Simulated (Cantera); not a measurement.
A closed system holds: 1 mol C2H4, 8.5 mol H2, 13 mol N2, 0.034 mol O2, at 1398 K and 9.80 mbar.

Method: chemical equilibrium by Gibbs-energy minimisation in Cantera with the NASA 1993 tables (ideal gas, pure condensed phases). Candidate condensed phases: C, C6H6, C7H8, C8H18, H2O; 136 gas species. Kinetics and transport are ignored.

Base state: N2 0.551, H2 0.445, CO 0.00289, HCN 0.000242, H 3.19e-5 (mole fractions); condensed: C(graphite).

Q: What changes in the equilibrium state with this change: temperature from 1398 K to 675 K?

A: 
```json
[
 {"species": "N2", "before": "0.551", "after": "0.566"},
 {"species": "H2", "before": "0.445", "after": "0.407"},
 {"species": "CH4", "before": "8.49e-6", "after": "0.0237"},
 {"species": "HCN", "before": "0.000242", "after": "1.08e-9"},
 {"species": "H2O", "before": "4.77e-8", "after": "0.00231"},
 {"species": "CO2", "before": "<1e-9", "after": "3.89e-5"},
 {"species": "H", "before": "3.19e-5", "after": "<1e-9"},
 {"species": "NH3", "before": "1.86e-7", "after": "2.51e-5"},
 {"species": "C(graphite), mol", "before": "1.93", "after": "1.44"}
]
```

Q: What changes in the equilibrium state with this change: temperature from 1398 K to 2450 K?

A: 
```
species             before     after
----------------  --------  --------
N2                   0.551     0.504
H2                   0.445     0.342
H                  3.19e-5     0.119
HCN               0.000242    0.0259
CN                   <1e-9  0.000484
C2H                  <1e-9   6.67e-5
C2N2                 <1e-9   2.88e-5
C3                   <1e-9   2.29e-5
C4H2                 <1e-9   1.07e-5
C(graphite), mol      1.93      1.04
```
